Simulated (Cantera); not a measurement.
An adiabatic, constant-volume homogeneous reactor starts with CH₄ : H₂ : O₂ : N₂ : CO₂ = 1 : 0.18 : 0.909 : 3.42 : 0.13 (molar parts), at 1523 K and 4.70 bar. Integrator tolerance rtol = 1e-08.

Detailed kinetics in Cantera: GRI-Mech 3.0 (53 species, 325 reactions).

**Question.** What does this change do: pressure from 4.70 bar to 1.10 bar?

**Answer.** 
```json
[
 {"quantity": "time of steepest temperature rise", "before": "0.200 ms", "after": "0.599 ms"},
 {"quantity": "temperature at 4.00 s", "before": "2667 K", "after": "2622 K"},
 {"quantity": "equilibrium temperature", "before": "2667 K", "after": "2622 K"},
 {"quantity": "x(CH₄) at 4.00 s", "before": "1.48e-9 (gas-phase equilibrium 1.66e-9)", "after": "9.01e-11 (gas-phase equilibrium 1.01e-10)"},
 {"quantity": "x(H₂) at 4.00 s", "before": "0.194 (gas-phase equilibrium 0.194)", "after": "0.192 (gas-phase equilibrium 0.192)"},
 {"quantity": "x(O₂) at 4.00 s", "before": "6.76e-6 (gas-phase equilibrium 6.76e-6)", "after": "1.98e-5 (gas-phase equilibrium 1.98e-5)"},
 {"quantity": "x(CH₂CO) at 4.00 s", "before": "4.13e-12 (gas-phase equilibrium 4.59e-12)", "after": "<1e-12 (gas-phase equilibrium <1e-12)"},
 {"quantity": "x(H₂O₂) at 4.00 s", "before": "1.00e-8 (gas-phase equilibrium 1.00e-8)", "after": "7.46e-9 (gas-phase equilibrium 7.46e-9)"}
]
```
